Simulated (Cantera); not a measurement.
What does this Cantera script print?

```python
import numpy as np
import cantera as ct

gas = ct.Solution("gri30.yaml")
gas.TPX = 1350, 73000, {'C2H6': 0.021, 'O2': 0.003, 'N2': 1}
inlet = ct.Reservoir(gas, clone=True)

reactor = ct.IdealGasConstPressureReactor(gas, energy="off", clone=False)
exhaust = ct.Reservoir(gas, clone=True)
tau = [1, 0.41, 0.16, 0.064, 0.025, 0.01, 0.0039, 0.0016, 0.00061][0]
for a, b in ((inlet, reactor), (reactor, exhaust)):
    ct.MassFlowController(a, b, mdot=lambda t: reactor.mass / tau)
net = ct.ReactorNet([reactor])
show = ['C2H6', 'O2', 'C2H2', 'CH4', 'CH2O', 'H2O2']

rows = []
print(f"{'tau/s':>10s}{'T/K':>9s}" + "".join(f"{s:>11s}" for s in show))
for tau in [1, 0.41, 0.16, 0.064, 0.025, 0.01, 0.0039, 0.0016, 0.00061]:
    net.initial_time = 0.0
    net.advance(30 * tau)
    before = gas.X
    net.advance(40 * tau)
    drift = np.max(np.abs(gas.X - before) / (gas.X + 1e-9))
    rows.append([gas.T, *gas[show].X, drift])
    print(f"{tau:10.3e}{gas.T:9.1f}" + "".join(f"{x:11.3e}" for x in gas[show].X))
```

Output:

```
     tau/s      T/K       C2H6         O2       C2H2        CH4       CH2O       H2O2
 1.000e+00   1350.0  1.087e-04  1.279e-04  1.452e-02  4.488e-03  9.001e-07  4.404e-10
 4.100e-01   1350.0  1.916e-04  2.002e-04  1.411e-02  4.324e-03  1.624e-06  8.350e-10
 1.600e-01   1350.0  3.610e-04  3.159e-04  1.320e-02  4.312e-03  3.188e-06  1.644e-09
 6.400e-02   1350.0  6.957e-04  4.791e-04  1.164e-02  4.348e-03  6.440e-06  3.203e-09
 2.500e-02   1350.0  1.415e-03  7.166e-04  9.172e-03  4.231e-03  1.361e-05  6.347e-09
 1.000e-02   1350.0  2.902e-03  1.066e-03  6.029e-03  3.707e-03  2.791e-05  1.216e-08
 3.900e-03   1350.0  6.026e-03  1.642e-03  2.827e-03  2.602e-03  5.243e-05  2.212e-08
 1.600e-03   1350.0  1.094e-02  2.318e-03  8.537e-04  1.351e-03  6.724e-05  2.892e-08
 6.100e-04   1350.0  1.619e-02  2.753e-03  1.316e-04  4.827e-04  4.567e-05  2.129e-08
```

Detailed kinetics in Cantera: GRI-Mech 3.0 (53 species, 325 reactions). GRI-Mech 3.0 stops at C3 and has no aromatics, soot or wall deposition, so with more carbon than oxygen in the feed, carbon stays in small species such as C2H2 where larger ones or solid carbon would form.
